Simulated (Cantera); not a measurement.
**Premixed flame**

A freely propagating, adiabatic, planar premixed flame of 6.28 % C2H4, 19.6 % O2, 74.1 % N2, equivalence ratio 0.96, unburnt at 723 K and 9.40 bar; mixture-averaged transport, grid criteria slope 0.08 and curve 0.16, no radiation.

Computed with Cantera and GRI-Mech 3.0 (53 species, 325 reactions). GRI-Mech 3.0 was tuned for natural gas; its chemistry of ethylene as a main component is partial and can be far from experiment. Burning velocities carry a grid error of a few per cent, more on coarse grids.

```tsv
z (mm)	T (K)	u (m/s)	x C2H4	x O2	x CO2	x CH2	x C2H2	x CH3
-0.0922	723	2.37	0.0628	0.196	3.25e-8	<1e-8	<1e-8	<1e-8
-0.0615	723	2.37	0.0627	0.196	8.16e-7	<1e-8	1.61e-7	3.77e-8
-0.0461	726	2.38	0.0626	0.195	5.77e-6	<1e-8	1.08e-6	1.88e-7
-0.0307	742	2.44	0.0621	0.194	6.57e-5	<1e-8	1.12e-5	1.14e-6
-0.0154	948	3.16	0.0540	0.174	0.00158	1.78e-7	0.000232	5.12e-5
-0.00769	1342	4.54	0.0338	0.137	0.00686	9.83e-6	0.000940	0.000486
0	1780	6.12	0.00974	0.0917	0.0177	6.14e-5	0.00185	0.000854
0.00769	2040	7.05	0.000950	0.0608	0.0318	6.45e-5	0.000739	0.000340
0.0154	2150	7.41	3.79e-5	0.0457	0.0456	1.23e-5	6.47e-5	4.57e-5
0.0307	2260	7.72	3.75e-8	0.0345	0.0649	1.17e-7	1.50e-7	4.23e-7
0.0615	2383	8.06	<1e-8	0.0274	0.0807	<1e-8	<1e-8	<1e-8
0.123	2494	8.37	<1e-8	0.0225	0.0908	<1e-8	<1e-8	<1e-8
0.246	2575	8.60	<1e-8	0.0188	0.0983	<1e-8	<1e-8	<1e-8
```
x: mole fraction of selected species; z is measured from the peak of heat release.

```
Property                      Value
------------------------  ---------
laminar burning velocity   237 cm/s
thermal thickness         0.0307 mm
peak x(CH2)                 8.07e-5
peak x(C2H2)                0.00185
peak x(CH3)                0.000865
grid points                     163
```
